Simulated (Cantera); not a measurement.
## Reactions in the system Cr-H-N-O

Cantera with NASA thermochemical tables; ideal gases at 1 bar, condensed phases pure. Values are per mole of reaction as written; species without (g) are pure solids or liquids, kept so even where they would boil at 1 bar.

2 Cr + 2 NH₃(g) + O₃(g) = 3 H₂O(g) + 2 CrN

| T (K) | ΔH° (kJ) | ΔS° (J/K) | ΔG° (kJ) | log10 K |
|---|---|---|---|---|
| 473 | -1004.3 | -15.5 | -997.0 | 110.10 |
| 623 | -1001.9 | -10.9 | -995.1 | 83.43 |
| 773 | -1000.6 | -9.1 | -993.6 | 67.14 |
| 923 | -1000.1 | -8.5 | -992.3 | 56.15 |
| 1073 | -1000.4 | -8.8 | -991.0 | 48.24 |
| 1223 | -1001.2 | -9.5 | -989.6 | 42.27 |
| 1373 | -1002.7 | -10.6 | -988.1 | 37.59 |
| 1523 | -1005.1 | -12.3 | -986.4 | 33.83 |
